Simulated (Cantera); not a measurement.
A perfectly stirred reactor is fed with C2H4 : O2 : N2 = 1 : 5.56 : 20.9 (molar parts), at 1130 Torr; it is adiabatic with a 425 K inlet, and is followed from long to short residence time, starting on the burning branch (τ in s: 0.021, 0.0074, 0.0027, 0.00096, 0.00034, 0.00012, 4.5e-05, 1.6e-05, 5.8e-06).

Model: GRI-Mech 3.0 (53 species, 325 reactions), integrated in Cantera. GRI-Mech 3.0 was tuned for natural gas; its chemistry of ethylene as a main component is partial and can be far from experiment.

**Question.** What does this change do: inlet temperature 425 to 525 K?

**Answer.** 
```csv
quantity,before,after
"blow-out, bracketed by the residence times tried","burning at 0.120 ms, out at 45.0 µs","burning at 0.120 ms, out at 45.0 µs"
x(C2H4) at τ = 21.0 ms,1.16e-5,9.16e-6
x(O2) at τ = 21.0 ms,0.0932,0.0931
x(O) at τ = 21.0 ms,0.000389,0.000456
x(CH2CO) at τ = 21.0 ms,7.64e-6,5.84e-6
x(H2) at τ = 21.0 ms,0.000144,0.000164
x(C2H4) at τ = 0.340 ms,0.000154,0.000118
x(O2) at τ = 0.340 ms,0.0981,0.0971
x(O) at τ = 0.340 ms,0.00310,0.00380
x(CH2CO) at τ = 0.340 ms,8.91e-5,7.36e-5
x(H2) at τ = 0.340 ms,0.00140,0.00152
```

**Question.** What does this change do: inlet temperature 425 to 773 K?

**Answer.** 
```json
[
 {"quantity": "blow-out, bracketed by the residence times tried", "before": "burning at 0.120 ms, out at 45.0 µs", "after": "burning at 45.0 µs, out at 16.0 µs"},
 {"quantity": "x(C2H4) at τ = 21.0 ms", "before": "1.16e-5", "after": "5.08e-6"},
 {"quantity": "x(O2) at τ = 21.0 ms", "before": "0.0932", "after": "0.0928"},
 {"quantity": "x(O) at τ = 21.0 ms", "before": "0.000389", "after": "0.000690"},
 {"quantity": "x(CH2CO) at τ = 21.0 ms", "before": "7.64e-6", "after": "2.74e-6"},
 {"quantity": "x(H2) at τ = 21.0 ms", "before": "0.000144", "after": "0.000234"},
 {"quantity": "x(C2H4) at τ = 0.340 ms", "before": "0.000154", "after": "6.89e-5"},
 {"quantity": "x(O2) at τ = 0.340 ms", "before": "0.0981", "after": "0.0955"},
 {"quantity": "x(O) at τ = 0.340 ms", "before": "0.00310", "after": "0.00552"},
 {"quantity": "x(CH2CO) at τ = 0.340 ms", "before": "8.91e-5", "after": "4.95e-5"},
 {"quantity": "x(H2) at τ = 0.340 ms", "before": "0.00140", "after": "0.00187"}
]
```

**Question.** What does this change do: pressure from 1130 Torr to 1730 Torr?

**Answer.** 
```
quantity                                                                       before                                after
------------------------------------------------  -----------------------------------  -----------------------------------
blow-out, bracketed by the residence times tried  burning at 0.120 ms, out at 45.0 µs  burning at 0.120 ms, out at 45.0 µs
x(C2H4) at τ = 21.0 ms                                                        1.16e-5                              1.11e-5
x(O2) at τ = 21.0 ms                                                           0.0932                               0.0932
x(O) at τ = 21.0 ms                                                          0.000389                             0.000225
x(CH2CO) at τ = 21.0 ms                                                       7.64e-6                              7.02e-6
x(H2) at τ = 21.0 ms                                                         0.000144                              8.63e-5
x(C2H4) at τ = 0.340 ms                                                      0.000154                             0.000138
x(O2) at τ = 0.340 ms                                                          0.0981                               0.0972
x(O) at τ = 0.340 ms                                                          0.00310                              0.00210
x(CH2CO) at τ = 0.340 ms                                                      8.91e-5                              8.92e-5
x(H2) at τ = 0.340 ms                                                         0.00140                             0.000959
```
